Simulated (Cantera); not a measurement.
An adiabatic, constant-volume homogeneous reactor starts with 5.42 % C2H4, 19.8 % O2, 74.8 % N2, equivalence ratio 0.82, at 1323 K and 1.28 atm.

Cantera simulation using GRI-Mech 3.0 (53 species, 325 reactions); the numbers are that mechanism's predictions, not measurements. GRI-Mech 3.0 was tuned for natural gas; its chemistry of ethylene as a main component is partial and can be far from experiment.

One state of this run: T (K) = 2886; P (bar) = 2.94; x C2H4 = <1e-12; x O2 = 0.0414; x NO2 = 8.36e-6; x NO = 0.0175; x C2H2 = <1e-12; x CO2 = 0.0644; x H2 = 0.00733. x: mole fraction; the columns are a selection and need not sum to one.

Question: Which value of t (s) does it belong to?
(A) 0.000153
(B) 0.000451
(C) 0.00391
(D) 5.20e-5

Answer: C, 0.00391
